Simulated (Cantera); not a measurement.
# Reactions in the system Cr-N-O

Cantera with NASA thermochemical tables; ideal gases at 1 bar, condensed phases pure. Values are per mole of reaction as written; species without (g) are pure solids or liquids, kept so even where they would boil at 1 bar.

7 O₂(g) + 4 CrN ⇌ 4 NO₂(g) + 2 Cr₂O₃

| T (K) | ΔH° (kJ) | ΔS° (J/K) | ΔG° (kJ) | log10 K |
|---|---|---|---|---|
| 1175 | -1663.6 | -469.3 | -1112.2 | 49.44 |
| 1200 | -1663.3 | -469.1 | -1100.5 | 47.90 |
| 1225 | -1663.1 | -468.9 | -1088.8 | 46.42 |
| 1250 | -1662.8 | -468.7 | -1077.0 | 45.01 |
| 1275 | -1662.6 | -468.5 | -1065.3 | 43.64 |

Cr₂O₃ + N₂(g) ⇌ 2 CrN + 3 O(g)

```csv
T (K),ΔH° (kJ),ΔS° (J/K),ΔG° (kJ),log10 K
1175,1659.2,305.7,1300.0,-57.79
1200,1659.4,305.9,1292.3,-56.25
1225,1659.6,306.1,1284.7,-54.78
1250,1659.8,306.2,1277.0,-53.36
1275,1660.0,306.4,1269.4,-52.00
```
